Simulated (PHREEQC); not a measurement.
Solution (25 °C): 0.049 mol/kgw NaH2PO4, 0.00134 mol/kgw H2SO4 and 5.2e-05 mol/kgw ZnSO4. Closed to the air; pH follows from the charge balance.

Computed with PHREEQC (ion-association model, wateq4f.dat).

Give the saturation index SI = log(IAP/K) of Mirabilite (Na2SO4:10H2O), Goslarite (ZnSO4:7H2O), before anything precipitates. Which could form?

Mirabilite -4.93; Goslarite -5.92. All of them are undersaturated. (pH 3.41.)

H3PO4, which wateq4f.dat lacks, is added to it with the constant of phreeqc.dat. The database has no phosphate complexes of Zn.
